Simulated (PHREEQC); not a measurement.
Part of a PHREEQC output (ion-association model, wateq4f.dat) (species under 1e-09 mol/kgw left out):

```
Initial solution 1.

-----------------------------Solution composition------------------------------

	Elements           Molality       Moles

	Cl                8.710e-02   8.710e-02
	K                 4.100e-03   4.100e-03
	N(-3)             8.300e-02   8.300e-02
	Na                1.680e-01   1.680e-01
	S(6)              8.400e-02   8.400e-02

----------------------------Description of solution----------------------------

                                       pH  =   5.215      Charge balance
                                       pe  =   4.000
                        Activity of water  =   0.993
                 Ionic strength (mol/kgw)  =   2.869e-01
                       Mass of water (kg)  =   1.000e+00
                 Total alkalinity (eq/kg)  =   4.703e-14
                       Temperature (°C)  =  55.00
                  Electrical balance (eq)  =  -4.990e-13
 Percent error, 100*(Cat-|An|)/(Cat+|An|)  =  -0.00
                               Iterations  =   6
                                  Total H  = 1.113444e+02
                                  Total O  = 5.584222e+01

----------------------------Distribution of species----------------------------

                                               Log       Log       Log    mole V
   Species          Molality    Activity  Molality  Activity     Gamma  cm³/mol

   H+              7.861e-06   6.089e-06    -5.105    -5.215    -0.111      0.00
   OH-             1.737e-08   1.153e-08    -7.760    -7.938    -0.178     (0)
   H2O             5.551e+01   9.932e-01     1.744    -0.003     0.000     18.28
Cl            8.710e-02
   Cl-             8.710e-02   5.839e-02    -1.060    -1.234    -0.174     (0)
K             4.100e-03
   K+              3.575e-03   2.397e-03    -2.447    -2.620    -0.174     (0)
   KSO4-           5.249e-04   3.739e-04    -3.280    -3.427    -0.147     (0)
N(-3)         8.300e-02
   NH4+            7.017e-02   5.061e-02    -1.154    -1.296    -0.142     (0)
   NH4SO4-         1.279e-02   8.999e-03    -1.893    -2.046    -0.153     (0)
   NH3             3.223e-05   3.223e-05    -4.492    -4.492     0.000     (0)
Na            1.680e-01
   Na+             1.552e-01   1.106e-01    -0.809    -0.956    -0.147     (0)
   NaSO4-          1.276e-02   9.094e-03    -1.894    -2.041    -0.147     (0)
S(6)          8.400e-02
   SO4-2           5.789e-02   1.380e-02    -1.237    -1.860    -0.623     (0)
   NH4SO4-         1.279e-02   8.999e-03    -1.893    -2.046    -0.153     (0)
   NaSO4-          1.276e-02   9.094e-03    -1.894    -2.041    -0.147     (0)
   KSO4-           5.249e-04   3.739e-04    -3.280    -3.427    -0.147     (0)
   HSO4-           2.439e-05   1.686e-05    -4.613    -4.773    -0.160     (0)

------------------------------Saturation indices-------------------------------

  Phase               SI** log IAP   log K(328 K,   1 atm)

  H2(g)           -18.43    -21.70   -3.27  H2
  H2O(g)           -0.81     -0.00    0.80  H2O
  Halite           -3.83     -2.19    1.64  NaCl
  Mirabilite       -3.96     -3.80    0.16  Na2SO4:10H2O
  NH3(g)           -5.71     -4.49    1.22  NH3
  O2(g)           -37.14    -40.19   -3.05  O2
  Thenardite       -3.56     -3.77   -0.22  Na2SO4

**For a gas, SI = log10(fugacity). Fugacity = pressure * phi / 1 atm.
  For ideal gases, phi = 1.
```

Q: What share of the N does its main species hold, and what mean charge does dissolved N carry?

A: NH4+ holds 85 % of the N; over all its species the charge per N is 0.69.

This is a speciation only: nothing precipitates in the calculation. At this temperature some constants are extrapolated from 25 °C, and those without enthalpy data are left unchanged. Rows of some solids may be left out of the saturation table. The pe isn't typed and stays at its default of 4, so the indices of metals, sulfur and redox gases mean little. Solids whose constants lack an enthalpy keep their 25 °C log K in the table.
